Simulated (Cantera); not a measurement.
Source: NASA polynomial tables (part measured, part estimated), evaluated in Cantera. Values are per mole of reaction as written; species without (g) are pure solids or liquids, kept so even where they would boil at 1 bar. VO: taken at fixed stoichiometry.

### Question
Between 1975 and 2875 K, where is each reaction favourable under standard conditions?
- 2 N2O(g) + 2 VO = 4 N(g) + V2O4

### Answer
- 2 N2O(g) + 2 VO = 4 N(g) + V2O4: ΔG° is 669 kJ at 1975 K and 414 kJ at 2875 K; it stays positive (K < 1). ΔH° is 1239 kJ and ΔS° 287 J/K at 2875 K.
